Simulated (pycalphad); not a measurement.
Computed with pycalphad from the COST 507 light-alloy database (1999), at 1 atm. The database dates from 1999; later assessments differ in places, in temperatures and in the compounds included. Amounts are mole fractions of atoms. Kinetics are ignored, which matters at the lower temperatures.

Q: Give the equilibrium state of Mg-12.74Si-0.6Cu (at.%) at 400 K.

A: HCP_A3, fraction 0.600, with <0.01 Si, <0.01 Cu at.%; MG2SI, fraction 0.382, with 33.3 Si, no Cu at.%; CUMG2, fraction 0.018, with no Si, 33.3 Cu at.%.

Q: Give the equilibrium state of Mg-12.74Si-0.6Cu (at.%) at 1150 K.

A: LIQUID, fraction 0.866, with 9.5 Si, 0.69 Cu at.%; MG2SI, fraction 0.134, with 33.3 Si, no Cu at.%.

Database names, with the compositions (at.%) that they take in these runs: MG2SI: Mg 67 Si 33; CUMG2: Mg 67 Cu 33. HCP_A3 is hcp. An entry "none" or "no" means that the model of the phase leaves that element out.
